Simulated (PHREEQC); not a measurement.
Ca(OH)2 is added in steps, without added water, to 1 kg of water holding 0.0015 mol/kgw ZnSO4, 0.00061 mol/kgw CaCl2, 0.00013 mol/kgw NaH2PO4 and 0.00086 mol/kgw NaCl, at 25 °C. Oxygen alone is held at its pressure in air (log pO2 = -0.68). The system is closed to CO2. Only these solids could form: Gypsum, Portlandite, Hydroxyapatite, Zincite(c), Zn4(OH)6SO4, Zn5(OH)8Cl2, Zn3(PO4)2:4w, Halite, Mirabilite, Goslarite.

Base run: PHREEQC, ion-association model, wateq4f.dat. Each further column changes one thing. The table gives pH.

```json
[
 {"Ca(OH)2 added (mol)": "0", "base": "5.48", "NaH2PO4 replaced by Na2HPO4 at the same molality": "6.19", "0.00043 mol/kgw TMAH added": "7.13", "CaCl2 from 0.00061 to 0.000915 mol/kgw": "5.47", "no solid may form": "5.48"},
 {"Ca(OH)2 added (mol)": "0.00037", "base": "7.16", "NaH2PO4 replaced by Na2HPO4 at the same molality": "?", "0.00043 mol/kgw TMAH added": "7.21", "CaCl2 from 0.00061 to 0.000915 mol/kgw": "7.17", "no solid may form": "8.21"},
 {"Ca(OH)2 added (mol)": "0.0008325", "base": "7.29", "NaH2PO4 replaced by Na2HPO4 at the same molality": "7.30", "0.00043 mol/kgw TMAH added": "7.32", "CaCl2 from 0.00061 to 0.000915 mol/kgw": "7.27", "no solid may form": "8.56"},
 {"Ca(OH)2 added (mol)": "0.001203", "base": "7.35", "NaH2PO4 replaced by Na2HPO4 at the same molality": "7.39", "0.00043 mol/kgw TMAH added": "7.50", "CaCl2 from 0.00061 to 0.000915 mol/kgw": "7.36", "no solid may form": "8.82"},
 {"Ca(OH)2 added (mol)": "0.001665", "base": "9.38", "NaH2PO4 replaced by Na2HPO4 at the same molality": "10.14", "0.00043 mol/kgw TMAH added": "10.61", "CaCl2 from 0.00061 to 0.000915 mol/kgw": "9.37", "no solid may form": "?"},
 {"Ca(OH)2 added (mol)": "0.002035", "base": "10.83", "NaH2PO4 replaced by Na2HPO4 at the same molality": "10.90", "0.00043 mol/kgw TMAH added": "11.02", "CaCl2 from 0.00061 to 0.000915 mol/kgw": "10.83", "no solid may form": "10.71"},
 {"Ca(OH)2 added (mol)": "0.002498", "base": "11.17", "NaH2PO4 replaced by Na2HPO4 at the same molality": "11.20", "0.00043 mol/kgw TMAH added": "11.27", "CaCl2 from 0.00061 to 0.000915 mol/kgw": "11.17", "no solid may form": "11.05"},
 {"Ca(OH)2 added (mol)": "0.002867", "base": "11.32", "NaH2PO4 replaced by Na2HPO4 at the same molality": "?", "0.00043 mol/kgw TMAH added": "11.39", "CaCl2 from 0.00061 to 0.000915 mol/kgw": "11.32", "no solid may form": "?"},
 {"Ca(OH)2 added (mol)": "0.00333", "base": "11.46", "NaH2PO4 replaced by Na2HPO4 at the same molality": "11.48", "0.00043 mol/kgw TMAH added": "11.51", "CaCl2 from 0.00061 to 0.000915 mol/kgw": "11.46", "no solid may form": "11.36"},
 {"Ca(OH)2 added (mol)": "0.0037", "base": "11.54", "NaH2PO4 replaced by Na2HPO4 at the same molality": "11.56", "0.00043 mol/kgw TMAH added": "?", "CaCl2 from 0.00061 to 0.000915 mol/kgw": "11.54", "no solid may form": "11.45"}
]
```

Task: Fill in the missing entries.

Result: 
- 0.00037, NaH2PO4 replaced by Na2HPO4 at the same molality: 7.18
- 0.001665, no solid may form: 9.85
- 0.002867, NaH2PO4 replaced by Na2HPO4 at the same molality: 11.35
- 0.002867, no solid may form: 11.22
- 0.0037, 0.00043 mol/kgw TMAH added: 11.59

H3PO4, which wateq4f.dat lacks, is added to it with the constant of phreeqc.dat. The database has no phosphate complexes of Zn. (CH3)4N+ isn't in the database: it is added as a free cation with an ion size of 4 Å. In at least one series the solution becomes supersaturated in solids that the run did not let form, among them Hydroxyapatite, Zincite(c), Zn4(OH)6SO4, Zn5(OH)8Cl2, Zn3(PO4)2:4w.
